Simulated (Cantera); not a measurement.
Source: NASA polynomial tables (part measured, part estimated), evaluated in Cantera. Values are per mole of reaction as written; species without (g) are pure solids or liquids, kept so even where they would boil at 1 bar. NbO: taken at fixed stoichiometry.

2 NbO + O₂(g) ⇌ 2 NbO₂

```json
[
 {"T (K)": "625", "ΔH° (kJ)": "-746.8", "ΔS° (J/K)": "-180.2", "ΔG° (kJ)": "-634.2", "log10 K": "53.00", "condensed phases": "NbO(s), NbO₂(s)"},
 {"T (K)": "825", "ΔH° (kJ)": "-742.4", "ΔS° (J/K)": "-174.2", "ΔG° (kJ)": "-598.7", "log10 K": "37.91", "condensed phases": "NbO(s), NbO₂(s)"},
 {"T (K)": "1025", "ΔH° (kJ)": "-735.7", "ΔS° (J/K)": "-166.9", "ΔG° (kJ)": "-564.6", "log10 K": "28.77", "condensed phases": "NbO(s), NbO₂(s)"},
 {"T (K)": "1225", "ΔH° (kJ)": "-720.7", "ΔS° (J/K)": "-153.4", "ΔG° (kJ)": "-532.8", "log10 K": "22.72", "condensed phases": "NbO(s), NbO₂(s)"},
 {"T (K)": "1425", "ΔH° (kJ)": "[?]", "ΔS° (J/K)": "[?]", "ΔG° (kJ)": "[?]", "log10 K": "[?]", "condensed phases": "NbO(s), NbO₂(s)"},
 {"T (K)": "1625", "ΔH° (kJ)": "-713.2", "ΔS° (J/K)": "-148.0", "ΔG° (kJ)": "-472.7", "log10 K": "15.19", "condensed phases": "NbO(s), NbO₂(s)"},
 {"T (K)": "1825", "ΔH° (kJ)": "-710.6", "ΔS° (J/K)": "-146.5", "ΔG° (kJ)": "-443.3", "log10 K": "12.69", "condensed phases": "NbO(s), NbO₂(s)"},
 {"T (K)": "2025", "ΔH° (kJ)": "[?]", "ΔS° (J/K)": "[?]", "ΔG° (kJ)": "[?]", "log10 K": "[?]", "condensed phases": "NbO(s), NbO₂(s)"},
 {"T (K)": "2225", "ΔH° (kJ)": "[?]", "ΔS° (J/K)": "[?]", "ΔG° (kJ)": "[?]", "log10 K": "[?]", "condensed phases": "NbO(l), NbO₂(l)"}
]
```

Complete the blanks.


- 1425, ΔH° (kJ): -716.5
- 1425, ΔS° (J/K): -150.2
- 1425, ΔG° (kJ): -502.5
- 1425, log10 K: 18.42
- 2025, ΔH° (kJ): -708.9
- 2025, ΔS° (J/K): -145.6
- 2025, ΔG° (kJ): -414.1
- 2025, log10 K: 10.68
- 2225, ΔH° (kJ): -693.5
- 2225, ΔS° (J/K): -137.3
- 2225, ΔG° (kJ): -388.1
- 2225, log10 K: 9.11
